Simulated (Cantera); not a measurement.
Input: 1 mol (CH3)2SiCl2, 0.018 mol CH4, a varied amount of H2, equilibrated at 13.3 mbar.

These are equilibrium values from Cantera (NASA tables, ideal gas, pure condensed phases), not measurements of a reactor. Candidate condensed phases: C, C6H6, C7H8, C8H18, Si, SiC; 109 gas species. The feed counts by its element totals alone. The tables' values for SiCl3 are old estimates. Rates play no part.

Stable condensed phases, one row left out:

```
T in K \ n(H2) in mol
          84 120 150 180 220 250 280 320 350 380 420 450 480
   2575    A   A   A   A   A   A   A   A   A   A   A   A   A
   2525    A   A   A   A   A   A   A   A   A   A   A   A   A
   2475    B   A   A   A   A   A   A   A   A   A   A   A   A
   2425    B   A   A   A   A   A   A   A   A   A   A   A   A
   2375    B   B   A   A   A   A   A   A   A   A   A   A   A
   2325    B   B   B   B   A   A   A   A   A   A   A   A   A
   2275    C   B   B   B   B   A   A   A   A   A   A   A   A
   2175    C   C   C   C   C   C   C   C   C   B   A   A   A
   2125    C   C   C   C   C   C   C   C   C   C   C   C   D
   2075    C   C   C   C   C   C   C   C   C   C   C   C   C
   2025    C   C   C   C   C   C   C   C   C   C   C   C   C
   1975    C   C   C   C   C   C   C   C   C   C   C   C   C
```

A: gas only; B: C; C: C + SiC; D: SiC.

Question: Give the row for 2225 K.

Answer: 84: C + SiC; 120: C + SiC; 150: C + SiC; 180: C; 220: C; 250: C; 280: C; 320: gas only; 350: gas only; 380: gas only; 420: gas only; 450: gas only; 480: gas only.
